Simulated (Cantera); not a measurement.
## Reactions in the system N-Nb-O

Cantera with NASA thermochemical tables; ideal gases at 1 bar, condensed phases pure. Values are per mole of reaction as written; species without (g) are pure solids or liquids, kept so even where they would boil at 1 bar. NbO: taken at fixed stoichiometry.

3 NbO2(g) + N2O(g) = 2 NO2(g) + 3 NbO

| T (K) | ΔH° (kJ) | ΔS° (J/K) | ΔG° (kJ) | log10 K | condensed phases |
|---|---|---|---|---|---|
| 300 | -672.1 | -420.1 | -546.1 | 95.08 | NbO(s) |
| 2173 | -588.0 | -344.2 | 160.0 | -3.85 | NbO(s) |
| 2198 | -586.2 | -343.4 | 168.6 | -4.01 | NbO(s) |
| 2223 | -328.4 | -226.8 | 175.7 | -4.13 | NbO(l) |
| 2248 | -326.6 | -226.0 | 181.3 | -4.21 | NbO(l) |
| 2273 | -324.8 | -225.2 | 187.0 | -4.30 | NbO(l) |
| 2298 | -323.1 | -224.4 | 192.6 | -4.38 | NbO(l) |
| 2323 | -321.3 | -223.6 | 198.2 | -4.46 | NbO(l) |
| 2348 | -319.5 | -222.9 | 203.8 | -4.53 | NbO(l) |

2 NO2(g) + 8 NbO2 = 4 Nb2O5 + N2(g)

```
T (K)  ΔH° (kJ)  ΔS° (J/K)  ΔG° (kJ)  log10 K   condensed phases
-----  --------  ---------  --------  -------  -----------------
300     -1306.9     -175.1   -1254.4   218.40  NbO2(s), Nb2O5(s)
2173     -865.1       52.5    -979.1    23.53  NbO2(s), Nb2O5(l)
2198    -1597.9     -284.5    -972.6    23.11  NbO2(l), Nb2O5(l)
2223    -1594.5     -283.0    -965.5    22.69  NbO2(l), Nb2O5(l)
2248    -1591.2     -281.5    -958.5    22.27  NbO2(l), Nb2O5(l)
2273    -1587.8     -280.0    -951.4    21.86  NbO2(l), Nb2O5(l)
2298    -1584.5     -278.5    -944.5    21.47  NbO2(l), Nb2O5(l)
2323    -1581.1     -277.1    -937.5    21.08  NbO2(l), Nb2O5(l)
2348    -1577.8     -275.6    -930.6    20.70  NbO2(l), Nb2O5(l)
```

2 NbO2(g) + N2(g) = 2 NO(g) + 2 NbO

```json
[
 {"T (K)": "300", "ΔH° (kJ)": "-256.7", "ΔS° (J/K)": "-223.7", "ΔG° (kJ)": "-189.6", "log10 K": "33.02", "condensed phases": "NbO(s)"},
 {"T (K)": "2173", "ΔH° (kJ)": "-197.3", "ΔS° (J/K)": "-167.9", "ΔG° (kJ)": "167.6", "log10 K": "-4.03", "condensed phases": "NbO(s)"},
 {"T (K)": "2198", "ΔH° (kJ)": "-196.2", "ΔS° (J/K)": "-167.4", "ΔG° (kJ)": "171.8", "log10 K": "-4.08", "condensed phases": "NbO(s)"},
 {"T (K)": "2223", "ΔH° (kJ)": "-24.3", "ΔS° (J/K)": "-89.6", "ΔG° (kJ)": "175.0", "log10 K": "-4.11", "condensed phases": "NbO(l)"},
 {"T (K)": "2248", "ΔH° (kJ)": "-23.1", "ΔS° (J/K)": "-89.1", "ΔG° (kJ)": "177.2", "log10 K": "-4.12", "condensed phases": "NbO(l)"},
 {"T (K)": "2273", "ΔH° (kJ)": "-21.9", "ΔS° (J/K)": "-88.6", "ΔG° (kJ)": "179.4", "log10 K": "-4.12", "condensed phases": "NbO(l)"},
 {"T (K)": "2298", "ΔH° (kJ)": "-20.7", "ΔS° (J/K)": "-88.0", "ΔG° (kJ)": "181.6", "log10 K": "-4.13", "condensed phases": "NbO(l)"},
 {"T (K)": "2323", "ΔH° (kJ)": "-19.5", "ΔS° (J/K)": "-87.5", "ΔG° (kJ)": "183.8", "log10 K": "-4.13", "condensed phases": "NbO(l)"},
 {"T (K)": "2348", "ΔH° (kJ)": "-18.3", "ΔS° (J/K)": "-87.0", "ΔG° (kJ)": "186.0", "log10 K": "-4.14", "condensed phases": "NbO(l)"}
]
```

NbO2 + Nb = 2 NbO

```csv
T (K),ΔH° (kJ),ΔS° (J/K),ΔG° (kJ),log10 K,condensed phases
300,-44.4,1.1,-44.7,7.78,"NbO2(s), Nb(s), NbO(s)"
2173,-53.3,-9.3,-33.1,0.80,"NbO2(s), Nb(s), NbO(s)"
2198,-145.4,-51.6,-31.9,0.76,"NbO2(l), Nb(s), NbO(s)"
2223,25.2,25.6,-31.6,0.74,"NbO2(l), Nb(s), NbO(l)"
2248,25.1,25.5,-32.2,0.75,"NbO2(l), Nb(s), NbO(l)"
2273,25.0,25.5,-32.9,0.76,"NbO2(l), Nb(s), NbO(l)"
2298,24.9,25.4,-33.5,0.76,"NbO2(l), Nb(s), NbO(l)"
2323,24.7,25.4,-34.1,0.77,"NbO2(l), Nb(s), NbO(l)"
2348,24.6,25.3,-34.8,0.77,"NbO2(l), Nb(s), NbO(l)"
```
